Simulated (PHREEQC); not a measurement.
PHREEQC input (ion-association model, phreeqc.dat):

```
SOLUTION 1
  temp 25
  units mmol/kgw
  pH 7 charge
END
USE solution 1
INCREMENTAL_REACTIONS true
KINETICS 1
  Pyrite
    -m0 0.041
    -parms 0.5 0.67 0.5 -0.11
  -steps 1.25e+06 1.25e+06 1.25e+06 1.25e+06 1.25e+06 1.25e+06 1.25e+06 1.25e+06 1.25e+06 1.25e+06 1.25e+06 1.25e+06 1.25e+06 1.25e+06 1.25e+06 1.25e+06
  -cvode true
EQUILIBRIUM_PHASES 1
  O2(g) -0.68 10
SELECTED_OUTPUT 1
  -reset false
  -pH true
  -pe true
  -ionic_strength true
  -water true
  -kinetic_reactants Pyrite
  -totals Fe S Fe(2) Fe(3) S(-2) S(6)
  -molalities H+ Fe+2 SO4-2 OH- O2 HSO4- S-2 HS- H2S FeOH+
    Fe(OH)3- FeSO4 FeHSO4+ Fe(HS)2 Fe(HS)3- Fe+3 FeOH+2 Fe(OH)2+ Fe(OH)3 Fe(OH)4-
    Fe(OH)2 Fe2(OH)2+4 Fe3(OH)4+5 FeSO4+ FeHSO4+2 Fe(SO4)2-
  -saturation_indices Pyrite Fe(OH)3(a)
PRINT
  -reset false
END
```

Selected output (columns that matter, 16 of 16 rows; time (s) added in front):

```
time (s)	pH	mu	Fe	S	m_H+	m_SO4-2	m_OH-	m_HSO4-	m_Fe+3	m_FeOH+2	si_Pyrite	si_Fe(OH)3(a)	k_Pyrite	dk_Pyrite
1.25e+06	3.8825	0.00031397	5.0248e-05	0.0001005	0.00013367	9.9026e-05	7.8821e-11	1.1876e-06	3.2839e-07	1.4681e-05	-229.13	0.1957	0.04095	-5.0248e-05
2.5e+06	3.6441	0.00059535	9.4336e-05	0.00018867	0.00023305	0.0001827	4.5867e-11	3.7114e-06	1.5446e-06	3.8581e-05	-227.74	0.1258	0.040906	-4.4088e-05
3.75e+06	3.5119	0.00085903	0.00013644	0.00027288	0.00031755	0.00025895	3.4013e-11	7.0203e-06	3.5365e-06	6.3642e-05	-226.98	0.0696	0.040864	-4.2105e-05
5e+06	3.4221	0.0011067	0.00017736	0.00035471	0.00039202	0.00032937	2.778e-11	1.0844e-05	6.098e-06	8.7629e-05	-226.47	0.0216	0.040823	-4.0915e-05
6.25e+06	3.355	0.0013399	0.00021743	0.00043487	0.00045902	0.00039497	2.3887e-11	1.5019e-05	9.0541e-06	0.00010982	-226.1	-0.0208	0.040783	-4.0075e-05
7.5e+06	3.3018	0.0015603	0.00025687	0.00051373	0.00052025	0.00045652	2.12e-11	1.9445e-05	1.2275e-05	0.00013006	-225.81	-0.0589	0.040743	-3.9434e-05
8.75e+06	3.258	0.0017694	0.00029578	0.00059157	0.0005769	0.00051463	1.9217e-11	2.4058e-05	1.5668e-05	0.00014843	-225.58	-0.0938	0.040704	-3.8917e-05
1e+07	3.2208	0.0019685	0.00033427	0.00066854	0.00062982	0.00056981	1.7683e-11	2.8816e-05	1.9168e-05	0.00016508	-225.38	-0.1261	0.040666	-3.8486e-05
1.125e+07	3.1885	0.0021589	0.00037239	0.00074477	0.00067967	0.00062247	1.6454e-11	3.3691e-05	2.273e-05	0.00018017	-225.21	-0.1563	0.040628	-3.8116e-05
1.25e+07	3.1601	0.0023416	0.00041018	0.00082036	0.00072695	0.00067294	1.5442e-11	3.8663e-05	2.6323e-05	0.00019388	-225.07	-0.1848	0.04059	-3.7792e-05
1.375e+07	3.1346	0.0025174	0.00044768	0.00089537	0.00077205	0.00072148	1.459e-11	4.3719e-05	2.9922e-05	0.00020636	-224.94	-0.2117	0.040552	-3.7503e-05
1.5e+07	3.1116	0.0026872	0.00048493	0.00096986	0.00081528	0.00076833	1.3861e-11	4.885e-05	3.3513e-05	0.00021774	-224.82	-0.2373	0.040515	-3.7244e-05
1.625e+07	3.0906	0.0028514	0.00052194	0.0010439	0.00085689	0.00081366	1.3228e-11	5.4047e-05	3.7084e-05	0.00022815	-224.72	-0.2618	0.040478	-3.7008e-05
1.75e+07	3.0712	0.0030107	0.00055873	0.0011175	0.00089709	0.00085765	1.2671e-11	5.9307e-05	4.0627e-05	0.00023769	-224.62	-0.2852	0.040441	-3.679e-05
1.875e+07	3.0533	0.0031656	0.00059532	0.0011906	0.00093605	0.00090042	1.2175e-11	6.4625e-05	4.4136e-05	0.00024644	-224.54	-0.3078	0.040405	-3.6589e-05
2e+07	3.0366	0.0033164	0.00063172	0.0012634	0.0009739	0.0009421	1.1732e-11	6.9998e-05	4.7608e-05	0.0002545	-224.46	-0.3295	0.040368	-3.6401e-05
```

Along this series the solution becomes supersaturated in solids that the run did not let form, among them Fe(OH)3(a). Species that the database lacks are ignored.
